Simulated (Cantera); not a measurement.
**Ignition delay**

Mixture: C₂H₄ : O₂ : N₂ = 1 : 3 : 11.3 (molar parts), equivalence ratio 1.0, at 10.0 bar, adiabatic and at constant volume. Ignition delay is the time to a rise of 400 K.

Model: GRI-Mech 3.0 (53 species, 325 reactions), integrated in Cantera. GRI-Mech 3.0 was tuned for natural gas; its chemistry of ethylene as a main component is partial and can be far from experiment.

```csv
T0 (K),delay (ms)
1073,19.3
1123,6.33
1173,1.86
1223,0.536
1273,0.171
1323,0.0599
```

- apparent activation energy between 1223 and 1323 K: 290 kJ/mol
